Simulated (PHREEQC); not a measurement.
PHREEQC input (ion-association model, wateq4f.dat):

```
SOLUTION 1
  temp 75
  units mol/kgw
  pH 7 charge
  S(-2) 0.00045
  Cl 0.001685
  Na 6.5e-05
  Zn 0.00081
END
```

Output:

```
Initial solution 1.

-----------------------------Solution composition------------------------------

	Elements           Molality       Moles

	Cl                1.685e-03   1.685e-03
	Na                6.500e-05   6.500e-05
	S(-2)             4.500e-04   4.500e-04
	Zn                8.100e-04   8.100e-04

----------------------------Description of solution----------------------------

                                       pH  =   3.402      Charge balance
                                       pe  =   4.000
                        Activity of water  =   1.000
                 Ionic strength (mol/kgw)  =   2.258e-03
                       Mass of water (kg)  =   1.000e+00
                 Total alkalinity (eq/kg)  =  -2.033e-18
                       Temperature (°C)  =  75.00
                  Electrical balance (eq)  =   1.110e-19
 Percent error, 100*(Cat-|An|)/(Cat+|An|)  =   0.00
                               Iterations  =   9
                                  Total H  = 1.110133e+02
                                  Total O  = 5.550622e+01

----------------------------Distribution of species----------------------------

                                               Log       Log       Log    mole V
   Species          Molality    Activity  Molality  Activity     Gamma  cm³/mol

   H+              4.179e-04   3.959e-04    -3.379    -3.402    -0.023      0.00
   OH-             5.225e-10   4.928e-10    -9.282    -9.307    -0.025     (0)
   H2O             5.551e+01   9.999e-01     1.744    -0.000     0.000     18.48
Cl            1.685e-03
   Cl-             1.671e-03   1.576e-03    -2.777    -2.802    -0.025     (0)
   ZnCl+           1.392e-05   1.314e-05    -4.856    -4.882    -0.025     (0)
   ZnCl2           2.574e-08   2.575e-08    -7.589    -7.589     0.000     (0)
   ZnCl3-          6.241e-11   5.889e-11   -10.205   -10.230    -0.025     (0)
   ZnOHCl          6.174e-11   6.178e-11   -10.209   -10.209     0.000     (0)
   ZnCl4-2         8.211e-14   6.532e-14   -13.086   -13.185    -0.099     (0)
H(0)          1.448e-18
   H2              7.241e-19   7.245e-19   -18.140   -18.140     0.000     (0)
Na            6.500e-05
   Na+             6.500e-05   6.136e-05    -4.187    -4.212    -0.025     (0)
O(0)          0.000e+00
   O2              0.000e+00   0.000e+00   -42.282   -42.281     0.000     (0)
S(-2)         4.500e-04
   Zn(HS)2         2.089e-04   2.090e-04    -3.680    -3.680     0.000     (0)
   H2S             3.216e-05   3.217e-05    -4.493    -4.493     0.000     (0)
   HS-             2.399e-08   2.263e-08    -7.620    -7.645    -0.025     (0)
   Zn(HS)3-        7.246e-11   6.837e-11   -10.140   -10.165    -0.025     (0)
   S-2             1.630e-16   1.297e-16   -15.788   -15.887    -0.099     (0)
Zn            8.100e-04
   Zn+2            5.871e-04   4.686e-04    -3.231    -3.329    -0.098     (0)
   Zn(HS)2         2.089e-04   2.090e-04    -3.680    -3.680     0.000     (0)
   ZnCl+           1.392e-05   1.314e-05    -4.856    -4.882    -0.025     (0)
   ZnOH+           3.540e-08   3.340e-08    -7.451    -7.476    -0.025     (0)
   ZnCl2           2.574e-08   2.575e-08    -7.589    -7.589     0.000     (0)
   Zn(HS)3-        7.246e-11   6.837e-11   -10.140   -10.165    -0.025     (0)
   ZnCl3-          6.241e-11   5.889e-11   -10.205   -10.230    -0.025     (0)
   ZnOHCl          6.174e-11   6.178e-11   -10.209   -10.209     0.000     (0)
   ZnCl4-2         8.211e-14   6.532e-14   -13.086   -13.185    -0.099     (0)
   Zn(OH)2         3.761e-14   3.763e-14   -13.425   -13.424     0.000     (0)
   Zn(OH)3-        3.185e-22   3.006e-22   -21.497   -21.522    -0.025     (0)
   Zn(OH)4-2       1.518e-31   1.203e-31   -30.819   -30.920    -0.101     (0)

------------------------------Saturation indices-------------------------------

  Phase               SI** log IAP   log K(348 K,   1 atm)

  H2(g)           -14.80    -18.14   -3.34  H2
  H2O(g)           -0.40     -0.00    0.40  H2O
  H2S(g)           -3.01     -4.49   -1.48  H2S
  Halite           -8.69     -7.01    1.68  NaCl
  O2(g)           -39.18    -42.28   -3.10  O2
  Sphalerite        3.18     -7.57  -10.75  ZnS
  Sulfur            6.31     -7.89  -14.19  S
  Wurtzite          1.58     -7.57   -9.15  ZnS
  Zincite(c)       -5.36      3.48    8.84  ZnO
  Zn(OH)2-a        -8.97      3.48   12.45  Zn(OH)2
  Zn(OH)2-b        -8.27      3.48   11.75  Zn(OH)2
  Zn(OH)2-c        -8.72      3.48   12.20  Zn(OH)2
  Zn(OH)2-e        -8.02      3.48   11.50  Zn(OH)2
  Zn(OH)2-g        -8.23      3.48   11.71  Zn(OH)2
  Zn2(OH)3Cl      -14.45      0.75   15.20  Zn2(OH)3Cl
  Zn5(OH)8Cl2     -33.53      4.97   38.50  Zn5(OH)8Cl2
  ZnCl2           -14.12     -8.93    5.19  ZnCl2
  ZnMetal         -33.21    -11.33   21.89  Zn
  ZnO(a)           -7.83      3.48   11.31  ZnO
  ZnS(a)            1.09     -7.57   -8.67  ZnS

**For a gas, SI = log10(fugacity). Fugacity = pressure * phi / 1 atm.
  For ideal gases, phi = 1.
```

Precipitation was switched off in this run. Examples of supersaturated solids here: ZnS(a), Sphalerite (slow to form). Others may be too. Constants without temperature data keep their 25 °C values here. The polysulfide entries of wateq4f.dat were taken out for this run. Rows of some solids may be left out of the saturation table. The pe isn't typed and stays at its default of 4, so the indices of metals, sulfur and redox gases mean little. Solids whose constants lack an enthalpy keep their 25 °C log K in the table.
